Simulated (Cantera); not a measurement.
Equilibrium for silicon carbide growth: SiHCl3 + CH4 + H2 + C3H8

Charge: 1 mol SiHCl3, 0.89 mol CH4, a varied amount of H2, 0.055 mol C3H8, held at 0.100 bar.

Equilibrium computed with Cantera from the NASA thermochemical tables; the gas is ideal and each condensed phase is pure. Candidate condensed phases: C, C6H6, C7H8, C8H18, Si, SiC; 109 gas species. The tables' values for SiCl3 are old estimates. Kinetics and transport are ignored.

### Question
Map the stable condensed phases over T = 1052, 1152, 1252, 1352, 1452, 1552, 1652, 1752, 1852, 1952, 2052, 2152, 2252 °C and n(H2) in mol = 10, 16, 22, 28, 34, 40, 46.

### Answer
```
T in °C \ n(H2) in mol
         10 16 22 28 34 40 46
   2252   A  A  A  A  B  B  B
   2152   A  A  C  C  C  C  C
   2052   A  A  C  C  C  C  C
   1952   A  A  A  C  C  C  C
   1852   A  A  A  A  C  C  C
   1752   A  A  A  A  A  A  C
   1652   A  A  A  A  A  A  A
   1552   A  A  A  A  A  A  A
   1452   A  A  A  A  A  A  A
   1352   A  A  A  A  A  A  A
   1252   A  A  A  A  A  A  A
   1152   A  A  A  A  A  A  A
   1052   A  A  A  A  A  A  A
```
A: C + SiC; B: gas only; C: SiC.
